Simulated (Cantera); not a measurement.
Carbothermic reduction: SiO2 + C + CO

A closed system holds: 1 mol SiO2, 1.9 mol C, 1.9 mol CO.

Equilibrium computed with Cantera from the NASA thermochemical tables; the gas is ideal and each condensed phase is pure. Candidate condensed phases: C, Si, SiC, SiO2; 20 gas species. Mutual solubility and eutectic melting of coexisting phases are not modelled. The tables hold silica as quartz up to 1696 K and as liquid above; real silica turns to tridymite and cristobalite and melts near 1996 K. Rates play no part.

Q: Map the stable condensed phases over T = 875, 1025, 1175, 1325, 1475, 1625, 1775, 1925, 2075, 2225, 2375, 2525 K and P in Pa = 10, 52, 270, 1400, 7200, 37000, 190000, 1000000.

A: 
```
T in K \ P in Pa
              10      52     270    1400    7200   37000  190000 1000000
   2525        A       A       A       A       B       B       B       B
   2375        A       A       A       B       B       B       B       B
   2225        A       A       B       B       B       B       B       C
   2075        B       B       B       B       B       B       B       C
   1925        B       B       B       B       B       B       C       D
   1775        B       B       B       B       B       C       D       D
   1625        B       B       B       C       C       D       D       D
   1475        B       B       C       C       D       D       D       D
   1325        C       C       D       D       D       D       D       D
   1175        D       D       D       D       D       D       D       D
   1025        D       D       D       D       D       D       D       D
    875        D       D       D       D       D       D       D       D
```
A: gas only; B: SiC; C: SiC + SiO2; D: C + SiO2.
